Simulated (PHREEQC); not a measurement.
PHREEQC input (ion-association model, phreeqc.dat):

```
SOLUTION 1
  temp 20
  units mol/kgw
  pH 7 charge
  N(-3) 0.028
  C(4) 0.01493
  K 0.0296
END
```

Output:

```
Initial solution 1.

-----------------------------Solution composition------------------------------

	Elements           Molality       Moles

	C(4)              1.493e-02   1.493e-02
	K                 2.960e-02   2.960e-02
	N(-3)             2.800e-02   2.800e-02

----------------------------Description of solution----------------------------

                                       pH  =  11.225      Charge balance
                                       pe  =   4.000
    Specific Conductance (µS/cm,  20°C)  = 3336
                        Density (g/cm³)  =   0.99986
                               Volume (L)  =   1.00269
                        Activity of water  =   0.999
                 Ionic strength (mol/kgw)  =   4.390e-02
                       Mass of water (kg)  =   1.000e+00
                 Total alkalinity (eq/kg)  =   5.760e-02
                       Total CO2 (mol/kg)  =   1.493e-02
                       Temperature (°C)  =  20.00
                  Electrical balance (eq)  =   2.320e-16
 Percent error, 100*(Cat-|An|)/(Cat+|An|)  =   0.00
                               Iterations  =   9
                                  Total H  = 1.110995e+02
                                  Total O  = 5.555240e+01

----------------------------Distribution of species----------------------------

                                               Log       Log       Log    mole V
   Species          Molality    Activity  Molality  Activity     Gamma  cm³/mol

   OH-             1.396e-03   1.147e-03    -2.855    -2.940    -0.085     -4.12
   H+              6.931e-12   5.961e-12   -11.159   -11.225    -0.065      0.00
   H2O             5.551e+01   9.987e-01     1.744    -0.001     0.000     18.05
C(4)          1.493e-02
   CO3-2           1.379e-02   6.764e-03    -1.861    -2.170    -0.309     -5.07
   HCO3-           1.144e-03   9.574e-04    -2.942    -3.019    -0.077     24.54
   CO2             1.363e-08   1.377e-08    -7.866    -7.861     0.004     34.19
   (CO2)2          2.906e-18   2.935e-18   -17.537   -17.532     0.004     68.37
H(0)          5.239e-34
   H2              2.619e-34   2.646e-34   -33.582   -33.577     0.004     28.61
K             2.960e-02
   K+              2.960e-02   2.435e-02    -1.529    -1.613    -0.085      8.98
N(-3)         2.800e-02
   NH3             2.749e-02   2.777e-02    -1.561    -1.556     0.004     24.19
   NH4+            5.124e-04   4.161e-04    -3.290    -3.381    -0.090     17.93
O(0)          2.687e-27
   O2              1.343e-27   1.357e-27   -26.872   -26.867     0.004     29.98

------------------------------Saturation indices-------------------------------

  Phase               SI** log IAP   log K(293 K,   1 atm)

  CO2(g)           -6.45     -7.86   -1.41  CO2
  H2(g)           -30.49    -33.58   -3.09  H2
  H2O(g)           -1.63     -0.00    1.63  H2O
  NH3(g)           -3.46     -1.56    1.90  NH3
  O2(g)           -24.01    -26.87   -2.85  O2

**For a gas, SI = log10(fugacity). Fugacity = pressure * phi / 1 atm.
  For ideal gases, phi = 1.
```

This is a speciation only: nothing precipitates in the calculation. Carbamate, which ammonia and carbonate form, is missing from the database. Rows of some solids may be left out of the saturation table. The pe isn't typed and stays at its default of 4, so the indices of metals, sulfur and redox gases mean little.
